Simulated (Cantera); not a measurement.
Feed: 1 mol CH2F2, 0.62 mol F2, 0.93 mol H2, at 2475 K and 0.160 bar.

Method: chemical equilibrium by Gibbs-energy minimisation in Cantera with the NASA 1993 tables (ideal gas, pure condensed phases). Candidate condensed phases: C, C6H6, C7H8, C8H18; 95 gas species. Kinetics and transport are ignored.

Base state: HF 0.905, H2 0.0782, H 0.0157, C2H2 (acetylene) 0.000760, F 0.000356, CF 1.08e-5, C2H 1.04e-5 (mole fractions); condensed: C(graphite).

Q: What changes in the equilibrium state with this change: CH2F2 replaced by CF4?

A: 
| species | before | after |
|---|---|---|
| HF | 0.905 | 0.564 |
| CF2 | 2.75e-6 | 0.153 |
| CF4 | <1e-9 | 0.138 |
| CF3 | <1e-9 | 0.0109 |
| H2 | 0.0782 | 2.16e-7 |
| H | 0.0157 | 2.61e-5 |
| F | 0.000356 | 0.133 |
| C2H2 (acetylene) | 0.000760 | <1e-9 |
| C2H | 1.04e-5 | 2.70e-9 |
| CF | 1.08e-5 | 0.00159 |
| C(graphite), mol | 0.994 | 0 |
Gases not in the tables: C2F6 and larger saturated fluorocarbons.

Q: What changes in the equilibrium state with this change: CH2F2 replaced by CHF3?

A: 
| species | before | after |
|---|---|---|
| HF | 0.905 | 0.798 |
| CF2 | 2.75e-6 | 0.103 |
| F | 0.000356 | 0.0687 |
| H2 | 0.0782 | 1.63e-6 |
| CF4 | <1e-9 | 0.0245 |
| H | 0.0157 | 7.19e-5 |
| CF3 | <1e-9 | 0.00377 |
| C2H2 (acetylene) | 0.000760 | 1.59e-8 |
| C(graphite), mol | 0.994 | 0.524 |
Gases not in the tables: C2F6 and larger saturated fluorocarbons.

Q: What changes in the equilibrium state with this change: pressure from 0.160 bar to 9.00e-5 bar?

A: 
```
species             before     after
----------------  --------  --------
HF                   0.905     0.756
H                   0.0157     0.187
F                 0.000356    0.0445
H2                  0.0782   0.00620
C3                 2.10e-6   0.00373
C                  7.35e-7   0.00131
C2                 1.92e-7  0.000342
C(graphite), mol     0.994     0.939
```
